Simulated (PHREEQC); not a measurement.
PHREEQC input (ion-association model, wateq4f.dat):

```
SOLUTION 1
  temp 25
  units mmol/kgw
  pH 7 charge
  F 26.3
  N(-3) 6
  Si 1.6
END
```

Output (species under 1e-10 mol/kgw left out):

```
Initial solution 1.

-----------------------------Solution composition------------------------------

	Elements           Molality       Moles

	F                 2.630e-02   2.630e-02
	N(-3)             6.000e-03   6.000e-03
	Si                1.600e-03   1.600e-03

----------------------------Description of solution----------------------------

                                       pH  =   2.745      Charge balance
                                       pe  =   4.000
                        Activity of water  =   1.000
                 Ionic strength (mol/kgw)  =   9.566e-03
                       Mass of water (kg)  =   1.000e+00
                 Total alkalinity (eq/kg)  =  -2.030e-02
                       Temperature (°C)  =  25.00
                  Electrical balance (eq)  =  -3.954e-13
 Percent error, 100*(Cat-|An|)/(Cat+|An|)  =  -0.00
                               Iterations  =   8
                                  Total H  = 1.110503e+02
                                  Total O  = 5.550622e+01

----------------------------Distribution of species----------------------------

                                               Log       Log       Log    mole V
   Species          Molality    Activity  Molality  Activity     Gamma  cm³/mol

   H+              1.966e-03   1.799e-03    -2.706    -2.745    -0.039      0.00
   H2O             5.551e+01   9.996e-01     1.744    -0.000     0.000     18.07
F             2.630e-02
   HF              1.110e-02   1.112e-02    -1.955    -1.954     0.001     (0)
   F-              4.571e-03   4.123e-03    -2.340    -2.385    -0.045     (0)
   SiF6-2          1.600e-03   1.077e-03    -2.796    -2.968    -0.172     (0)
   H2F2            3.215e-04   3.223e-04    -3.493    -3.492     0.001     (0)
   HF2-            1.950e-04   1.759e-04    -3.710    -3.755    -0.045     (0)
N(-3)         6.000e-03
   NH4+            6.000e-03   5.422e-03    -2.222    -2.266    -0.044     (0)
   NH3             1.718e-09   1.718e-09    -8.765    -8.765     0.000     (0)
Si            1.600e-03
   SiF6-2          1.600e-03   1.077e-03    -2.796    -2.968    -0.172     (0)
   H4SiO4          1.379e-08   1.383e-08    -7.860    -7.859     0.001     (0)

------------------------------Saturation indices-------------------------------

  Phase               SI** log IAP   log K(298 K,   1 atm)

  Chalcedony       -4.31     -7.86   -3.55  SiO2
  Cristobalite     -4.27     -7.86   -3.59  SiO2
  H2(g)           -13.49    -16.64   -3.15  H2
  H2O(g)           -1.51     -0.00    1.51  H2O
  NH3(g)          -10.53     -8.76    1.77  NH3
  O2(g)           -56.21    -59.10   -2.89  O2
  Quartz           -3.88     -7.86   -3.98  SiO2
  Silicagel        -4.84     -7.86   -3.02  SiO2
  SiO2(a)          -5.15     -7.86   -2.71  SiO2

**For a gas, SI = log10(fugacity). Fugacity = pressure * phi / 1 atm.
  For ideal gases, phi = 1.
```

This is a speciation only: nothing precipitates in the calculation. SiF6-2 is the database's only silicon fluoride. Rows of some solids may be left out of the saturation table. The pe isn't typed and stays at its default of 4, so the indices of metals, sulfur and redox gases mean little.
